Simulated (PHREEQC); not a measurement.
PHREEQC input (ion-association model, phreeqc.dat):

```
SOLUTION 1
  temp 25
  units mmol/kgw
  pH 7 charge
  N(5) 70
  Ba 35
END
```

Output (species under 1e-12 mol/kgw left out):

```
Initial solution 1.

-----------------------------Solution composition------------------------------

	Elements           Molality       Moles

	Ba                3.500e-02   3.500e-02
	N(5)              7.000e-02   7.000e-02

----------------------------Description of solution----------------------------

                                       pH  =   6.971      Charge balance
                                       pe  =   4.000
    Specific Conductance (µS/cm,  25°C)  = 7226
                        Density (g/cm³)  =   1.00450
                               Volume (L)  =   1.00463
                        Activity of water  =   0.998
                 Ionic strength (mol/kgw)  =   1.050e-01
                       Mass of water (kg)  =   1.000e+00
                 Total alkalinity (eq/kg)  =   1.082e-18
                       Temperature (°C)  =  25.00
                  Electrical balance (eq)  =  -1.639e-14
 Percent error, 100*(Cat-|An|)/(Cat+|An|)  =  -0.00
                               Iterations  =   4
                                  Total H  = 1.110124e+02
                                  Total O  = 5.571622e+01

----------------------------Distribution of species----------------------------

                                               Log       Log       Log    mole V
   Species          Molality    Activity  Molality  Activity     Gamma  cm³/mol

   H+              1.298e-07   1.069e-07    -6.887    -6.971    -0.084      0.00
   OH-             1.247e-07   9.453e-08    -6.904    -7.024    -0.120     -3.72
   H2O             5.551e+01   9.982e-01     1.744    -0.001     0.000     18.07
Ba            3.500e-02
   Ba+2            3.500e-02   1.249e-02    -1.456    -1.904    -0.448    -11.98
   BaOH+           5.066e-09   3.952e-09    -8.295    -8.403    -0.108     (0)
N(5)          7.000e-02
   NO3-            7.000e-02   5.246e-02    -1.155    -1.280    -0.125     29.77

------------------------------Saturation indices-------------------------------

  Phase               SI** log IAP   log K(298 K,   1 atm)

  H2(g)           -21.99    -25.09   -3.10  H2
  H2O(g)           -1.50     -0.00    1.50  H2O
  O2(g)           -39.30    -42.20   -2.89  O2

**For a gas, SI = log10(fugacity). Fugacity = pressure * phi / 1 atm.
  For ideal gases, phi = 1.
```

Precipitation was switched off in this run. Species that the database lacks are ignored. Rows of some solids may be left out of the saturation table. The pe isn't typed and stays at its default of 4, so the indices of metals, sulfur and redox gases mean little.
